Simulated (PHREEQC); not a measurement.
PHREEQC input (ion-association model, wateq4f.dat):

```
SOLUTION 1
  temp 25
  units mol/kgw
  pH 7 charge
  Cl 0.28629
  Cu(2) 0.143
  B 0.099
  F 0.396
  Na 0.00029
END
```

Output (species under 1e-10 mol/kgw left out):

```
Initial solution 1.

-----------------------------Solution composition------------------------------

	Elements           Molality       Moles

	B                 9.900e-02   9.900e-02
	Cl                2.863e-01   2.863e-01
	Cu(2)             1.430e-01   1.430e-01
	F                 3.960e-01   3.960e-01
	Na                2.900e-04   2.900e-04

----------------------------Description of solution----------------------------

                                       pH  =   1.131      Charge balance
                                       pe  =   4.000
                        Activity of water  =   0.990
                 Ionic strength (mol/kgw)  =   4.797e-01
                       Mass of water (kg)  =   1.000e+00
                 Total alkalinity (eq/kg)  =  -3.960e-01
                       Temperature (°C)  =  25.00
                  Electrical balance (eq)  =  -8.140e-10
 Percent error, 100*(Cat-|An|)/(Cat+|An|)  =  -0.00
                               Iterations  =  11
                                  Total H  = 1.111332e+02
                                  Total O  = 5.551710e+01

----------------------------Distribution of species----------------------------

                                               Log       Log       Log    mole V
   Species          Molality    Activity  Molality  Activity     Gamma  cm³/mol

   H+              9.666e-02   7.402e-02    -1.015    -1.131    -0.116      0.00
   H2O             5.551e+01   9.896e-01     1.744    -0.005     0.000     18.07
B             9.900e-02
   BF4-            9.364e-02   5.575e-02    -1.029    -1.254    -0.225     (0)
   H3BO3           2.641e-03   2.950e-03    -2.578    -2.530     0.048     (0)
   BF3OH-          2.477e-03   1.475e-03    -2.606    -2.831    -0.225     (0)
   BF2(OH)2-       2.434e-04   1.449e-04    -3.614    -3.839    -0.225     (0)
   BF(OH)3-        2.447e-07   1.457e-07    -6.611    -6.837    -0.225     (0)
Cl            2.863e-01
   Cl-             2.627e-01   1.698e-01    -0.581    -0.770    -0.189     (0)
   CuCl+           2.130e-02   1.391e-02    -1.672    -1.857    -0.185     (0)
   CuCl2           1.136e-03   1.269e-03    -2.945    -2.897     0.048     (0)
   CuCl3-          1.171e-06   7.647e-07    -5.932    -6.117    -0.185     (0)
   CuCl4-2         2.982e-09   6.509e-10    -8.525    -9.186    -0.661     (0)
Cu(2)         1.430e-01
   Cu+2            1.205e-01   3.044e-02    -0.919    -1.517    -0.597     (0)
   CuCl+           2.130e-02   1.391e-02    -1.672    -1.857    -0.185     (0)
   CuCl2           1.136e-03   1.269e-03    -2.945    -2.897     0.048     (0)
   CuF+            9.385e-05   6.873e-05    -4.028    -4.163    -0.135     (0)
   CuCl3-          1.171e-06   7.647e-07    -5.932    -6.117    -0.185     (0)
   CuOH+           6.230e-09   4.069e-09    -8.206    -8.390    -0.185     (0)
   CuCl4-2         2.982e-09   6.509e-10    -8.525    -9.186    -0.661     (0)
F             3.960e-01
   BF4-            9.364e-02   5.575e-02    -1.029    -1.254    -0.225     (0)
   HF              1.233e-02   1.377e-02    -1.909    -1.861     0.048     (0)
   BF3OH-          2.477e-03   1.475e-03    -2.606    -2.831    -0.225     (0)
   H2F2            4.427e-04   4.944e-04    -3.354    -3.306     0.048     (0)
   BF2(OH)2-       2.434e-04   1.449e-04    -3.614    -3.839    -0.225     (0)
   F-              1.952e-04   1.241e-04    -3.710    -3.906    -0.197     (0)
   CuF+            9.385e-05   6.873e-05    -4.028    -4.163    -0.135     (0)
   HF2-            1.031e-05   6.558e-06    -4.987    -5.183    -0.197     (0)
   BF(OH)3-        2.447e-07   1.457e-07    -6.611    -6.837    -0.225     (0)
   NaF             1.316e-08   1.469e-08    -7.881    -7.833     0.048     (0)
Na            2.900e-04
   Na+             2.900e-04   2.058e-04    -3.538    -3.687    -0.149     (0)
   NaF             1.316e-08   1.469e-08    -7.881    -7.833     0.048     (0)

------------------------------Saturation indices-------------------------------

  Phase               SI** log IAP   log K(298 K,   1 atm)

  Atacamite        -7.76     -0.42    7.34  Cu2(OH)3Cl
  Cu(OH)2          -7.90      0.74    8.64  Cu(OH)2
  CuF2             -8.71     -9.33   -0.62  CuF2
  CuF2:2H2O        -4.79     -9.34   -4.55  CuF2:2H2O
  H2(g)           -10.26    -13.41   -3.15  H2
  H2O(g)           -1.51     -0.00    1.51  H2O
  Halite           -6.04     -4.46    1.58  NaCl
  Melanothallite   -6.79     -3.06    3.73  CuCl2
  O2(g)           -62.67    -65.57   -2.89  O2
  Tenorite         -6.88      0.74    7.62  CuO

**For a gas, SI = log10(fugacity). Fugacity = pressure * phi / 1 atm.
  For ideal gases, phi = 1.
```

Precipitation was switched off in this run. Real BF4- forms and hydrolyses slowly; the run takes it at equilibrium. Rows of some solids may be left out of the saturation table. The pe isn't typed and stays at its default of 4, so the indices of metals, sulfur and redox gases mean little.
